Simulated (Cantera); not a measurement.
A freely propagating, adiabatic, planar premixed flame of C2H6 : O2 : N2 = 1 : 2.5 : 9.4 (molar parts), unburnt at 475 K and 165 Torr; mixture-averaged transport, grid criteria slope 0.08 and curve 0.16, no radiation.

Cantera simulation using GRI-Mech 3.0 (53 species, 325 reactions); the numbers are that mechanism's predictions, not measurements. Burning velocities carry a grid error of a few per cent, more on coarse grids.

### Question
What does this change do: N2 9.4 to 7.3 parts?

### Answer
```csv
quantity,before,after
laminar burning velocity,82.6 cm/s,118 cm/s
thermal thickness,1.48 mm,1.16 mm
peak x(CH2CO),0.00108,0.00140
peak x(H2O2),4.63e-5,3.30e-5
peak x(CH2O),0.00239,0.00284
peak x(CH4),0.00542,0.00652
```

### Question
What does this change do: C2H6 1 to 1.3 parts?

### Answer
```tsv
quantity	before	after
laminar burning velocity	82.6 cm/s	34.1 cm/s
thermal thickness	1.48 mm	3.18 mm
peak x(CH2CO)	0.00108	0.00156
peak x(H2O2)	4.63e-5	0.000215
peak x(CH2O)	0.00239	0.00246
peak x(CH4)	0.00542	0.0111
```
